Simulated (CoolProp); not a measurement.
The fluid at 298.15 K and 0.0308 MPa is throttled through a valve to 0.0149 MPa with no heat exchange. The same conditions are run with several fluids, on thermodynamics alone (safety and materials aside).

Computed with CoolProp (reference Helmholtz-energy equation of state of each fluid (isopentane: Lemmon 2006; R142b: Lemmon 2006; R365MFC: Lemmon 2016; dry air: Lemmon 2000; R1234yf: Lemmon 2022)). Blends and air are pseudo-pure fits.

| fluid | temperature change (K) | final density (kg/m³) |
|---|---|---|
| isopentane | -0.5 | ___ |
| R142b | ___ | ___ |
| R365MFC | -0.5 | 0.899 |
| dry air | ___ | 0.174 |
| R1234yf | ___ | ___ |

Task: Fill in the missing entries.

Result: 
- isopentane, final density (kg/m³): 0.437
- R142b, temperature change (K): -0.4
- R142b, final density (kg/m³): 0.607
- dry air, temperature change (K): -0.0
- R1234yf, temperature change (K): -0.3
- R1234yf, final density (kg/m³): 0.688
